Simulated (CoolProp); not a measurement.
A simple Rankine cycle with acetone: condensing at 304.15 K, boiler at 0.591 MPa, turbine inlet 542.2 K, turbine efficiency 0.75, pump efficiency 0.7, no recuperator. Each further row changes one setting.

Values from CoolProp's reference Helmholtz-energy equation of state, Lemmon 2006. It is a short technical equation, of lower accuracy than the large ones.

```
case                             thermal efficiency (%)  net work (kJ/kg)  heat in (kJ/kg)  turbine exit temperature (K)  volume ratio over the turbine
-------------------------------  ----------------------  ----------------  ---------------  ----------------------------  -----------------------------
as stated                                    (withheld)        (withheld)              915                         462.5                           13.2
condensing temperature 296.15 K                    16.5               154              932                         453.5                           18.2
boiler pressure 0.414 MPa                          13.3               122              919                         473.3                           9.36
turbine efficiency 0.65                            13.1        (withheld)              915                         472.9                     (withheld)
```

Question: Some entries are withheld; supply them.

Answer: 
- as stated, thermal efficiency (%): 15.1
- as stated, net work (kJ/kg): 138
- turbine efficiency 0.65, net work (kJ/kg): 120
- turbine efficiency 0.65, volume ratio over the turbine: 13.5
